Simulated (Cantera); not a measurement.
What does this Cantera script print?

```python
import numpy as np
import cantera as ct

gas_names = """
    O2 N2
""".split()
cond_names = """
    AL(L) ALN(s) AL2O3(a)
""".split()


# ... load() reads the species with a 1 bar reference pressure and builds the phases ...
species = {s.name: s for s in load("nasa_gas.yaml", gas_names) + load("nasa_condensed.yaml", cond_names)}
T = 1650
g = {n: (s.thermo.h(T) - T * s.thermo.s(T)) / (ct.gas_constant * T * np.log(10)) for n, s in species.items()}
valid = cond_names  # the entries whose range holds T


def stable(la, lb):
    # potentials (over RT ln 10) of the two non-metals from log10 p(O2) and log10 p(N2) in bar
    mu = {}
    mu["O"] = (g["O2"] + la) / 2
    mu["N"] = (g["N2"] + lb) / 2
    cost = {}
    for n in valid:
        c = species[n].composition
        cost[n] = (g[n] - sum(c.get(e, 0) * m for e, m in mu.items())) / c["Al"]
    return min(cost, key=cost.get)


results = []
for lb in [0, -0.7, -1.3, -2, -2.7, -3.3, -4, -4.7, -5.3, -6, -6.7, -7.3, -8]:
    row = [stable(la, lb) for la in [-25, -23.9, -22.7, -21.6, -20.5, -19.3, -18.2, -17.1, -16, -14.8, -13.7, -12.6, -11.4, -10.3, -9.2, -8, -6.9, -5.8, -4.7, -3.5, -2.4, -1.3, -0.1, 1]]
    results.append(row)
    print(f"{lb:6.1f}  " + " ".join(f"{valid.index(n):x}" for n in row))
print("key: " + ", ".join(f"{i:x} {n}" for i, n in enumerate(valid)))
```

Output:

```
   0.0  1 1 1 1 1 1 2 2 2 2 2 2 2 2 2 2 2 2 2 2 2 2 2 2
  -0.7  1 1 1 1 1 1 2 2 2 2 2 2 2 2 2 2 2 2 2 2 2 2 2 2
  -1.3  1 1 1 1 1 2 2 2 2 2 2 2 2 2 2 2 2 2 2 2 2 2 2 2
  -2.0  1 1 1 1 1 2 2 2 2 2 2 2 2 2 2 2 2 2 2 2 2 2 2 2
  -2.7  1 1 1 1 1 2 2 2 2 2 2 2 2 2 2 2 2 2 2 2 2 2 2 2
  -3.3  1 1 1 1 2 2 2 2 2 2 2 2 2 2 2 2 2 2 2 2 2 2 2 2
  -4.0  1 1 1 1 2 2 2 2 2 2 2 2 2 2 2 2 2 2 2 2 2 2 2 2
  -4.7  1 1 1 2 2 2 2 2 2 2 2 2 2 2 2 2 2 2 2 2 2 2 2 2
  -5.3  1 1 1 2 2 2 2 2 2 2 2 2 2 2 2 2 2 2 2 2 2 2 2 2
  -6.0  1 1 1 2 2 2 2 2 2 2 2 2 2 2 2 2 2 2 2 2 2 2 2 2
  -6.7  1 1 2 2 2 2 2 2 2 2 2 2 2 2 2 2 2 2 2 2 2 2 2 2
  -7.3  1 1 2 2 2 2 2 2 2 2 2 2 2 2 2 2 2 2 2 2 2 2 2 2
  -8.0  1 1 2 2 2 2 2 2 2 2 2 2 2 2 2 2 2 2 2 2 2 2 2 2
key: 0 AL(L), 1 ALN(s), 2 AL2O3(a)
```

Cantera with NASA thermochemical tables; ideal gases at 1 bar, condensed phases pure.
